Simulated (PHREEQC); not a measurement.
Brine: an equilibrium model

A solution holds 150 mmol/kgw H2SO4 and 88 mmol/kgw SrCl2, at 25 °C. Closed to the air; pH follows from the charge balance.

Equilibrium calculation in PHREEQC: ion-association model, phreeqc.dat.

Each row changes one thing in this solution. No solid was allowed to form.

```csv
case,pH,ionic strength (mol/kgw),Sr+2 (mol/kgw)
as made,0.83,0.428,0.0701
diluted 5-fold with water,?,?,0.0137
diluted 100-fold with water,2.59,0.00631,?
temperature from 25 to 75 °C,?,0.413,0.0771
0.0034 mol/kgw KCl added,0.83,?,0.0701
H2SO4 left out,6.94,0.264,0.0880
```

Task: Complete the blanks.

Result: 
- diluted 5-fold with water, pH: 1.44
- diluted 5-fold with water, ionic strength (mol/kgw): 0.0945
- diluted 100-fold with water, Sr+2 (mol/kgw): 0.000787
- temperature from 25 to 75 °C, pH: 0.89
- 0.0034 mol/kgw KCl added, ionic strength (mol/kgw): 0.431

Species that the database lacks are ignored. Some of these states are supersaturated (in Celestite, for instance). Constants without temperature data keep their 25 °C values here.
